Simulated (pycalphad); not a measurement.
Computed with pycalphad from the COST 507 light-alloy database (1999), at 1 atm. The data set is of 1999 and partly superseded. Amounts are mole fractions of atoms.

Task: Give the equilibrium state of Cu-20.8Si (wt.%) at 600 K.

Result: 
```
T = 600.00 K, P = 101325 Pa, N = 1 mol of atoms
G = -21180 J/mol, H = 9368 J/mol, S = 50.91 J/(mol K)  (SER reference)
chemical potentials (J/mol): Cu -25538, Si -13847
phase             fraction      x(Cu)      x(Si)
CU19SI6_ETA         0.8253     0.7600     0.2400
DIAMOND_A4          0.1747       none     1.0000
```

Task: Give the equilibrium state of Cu-20.8Si (wt.%) at 1150 K.

Result: liquid, fraction 0.956, with 18.8 Si wt.%; diamond (Si), fraction 0.044, with 100 Si wt.%.

Database names, with the compositions (at.%) that they take in these runs: CU19SI6_ETA: Cu 76 Si 24. DIAMOND_A4 is diamond (Si). An entry "none" or "no" means that the model of the phase leaves that element out.
